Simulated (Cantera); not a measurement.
A freely propagating, adiabatic, planar premixed flame of CH4 : O2 : N2 = 1 : 1.43 : 6.57 (molar parts), equivalence ratio 1.4, unburnt at 425 K and 0.286 atm; mixture-averaged transport, grid criteria slope 0.08 and curve 0.16, no radiation.

Computed with Cantera and GRI-Mech 3.0 (53 species, 325 reactions). Burning velocities carry a grid error of a few per cent, more on coarse grids.

Predict: laminar burning velocity; thermal thickness; peak x(C2H4); peak x(CH2O); peak x(H2O2).


* **laminar burning velocity**: 29.9 cm/s
* **thermal thickness**: 2.41 mm
* **peak x(C2H4)**: 0.00144
* **peak x(CH2O)**: 0.000725
* **peak x(H2O2)**: 6.00e-6
